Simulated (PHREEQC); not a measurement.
0.11 mol of Quartz (SiO2) reacts with 1 kg of water at 10 °C by the database's rate law, with 2.6 m² per mol, salt factor 1. Oxygen is held at 0.21 atm. CO2 is held at log p = -0.5 (atm). Nothing may precipitate in this run.

Computed with PHREEQC (ion-association model, phreeqc.dat).

Question: Predict SI of Quartz at time (s) = 63400, 6340000.

Answer: 
```
time (s)  SI of Quartz
--------  ------------
63400            -6.06
6340000          -4.06
```

At this temperature some constants are extrapolated from 25 °C, and those without enthalpy data are left unchanged.
